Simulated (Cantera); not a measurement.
An adiabatic, constant-volume homogeneous reactor starts with C₂H₄ : O₂ : N₂ = 1 : 4.76 : 27.6 (molar parts), equivalence ratio 0.63, at 950 K and 2.70 bar.

Cantera simulation using GRI-Mech 3.0 (53 species, 325 reactions); the numbers are that mechanism's predictions, not measurements. GRI-Mech 3.0 was tuned for natural gas; its chemistry of ethylene as a main component is partial and can be far from experiment. Below about 1000 K GRI-Mech 3.0 lacks low-temperature oxidation paths.

Predict: time of steepest temperature rise; temperature at 3.00 s; equilibrium temperature; x(O₂) at 3.00 s; x(OH) at 3.00 s; x(CO₂) at 3.00 s.


| Item | Result |
|---|---|
| time of steepest temperature rise | 0.944 s |
| temperature at 3.00 s | 2273 K |
| equilibrium temperature | 2273 K |
| x(O₂) at 3.00 s | 0.0489 (gas-phase equilibrium 0.0489) |
| x(OH) at 3.00 s | 0.00221 (gas-phase equilibrium 0.00221) |
| x(CO₂) at 3.00 s | 0.0588 (gas-phase equilibrium 0.0588) |
